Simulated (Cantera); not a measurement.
Gas-phase reforming

A perfectly stirred reactor is fed with CH₄ : CO₂ : H₂ : N₂ = 1 : 0.71 : 0.2 : 0.046 (molar parts), at 101000 Pa; it is held at 2200 K, and followed from long to short residence time.

Computed with Cantera and GRI-Mech 3.0 (53 species, 325 reactions).

```csv
τ (s),x CH₄,x CO₂,x H₂,x HO₂,x CH₂CO
0.50,0.00177,0.000353,0.553,<1e-12,1.88e-6
0.16,0.00301,0.00101,0.548,<1e-12,4.24e-6
0.051,0.00516,0.00264,0.536,1.54e-12,1.00e-5
0.016,0.00889,0.00631,0.513,7.71e-12,2.43e-5
0.0052,0.0151,0.0135,0.477,2.74e-11,5.41e-5
0.0017,0.0259,0.0283,0.431,7.14e-11,0.000104
0.00053,0.0483,0.0636,0.390,1.33e-10,0.000150
0.00017,0.0946,0.133,0.369,1.63e-10,0.000134
```
x: mole fraction; the columns are a selection and need not sum to one.
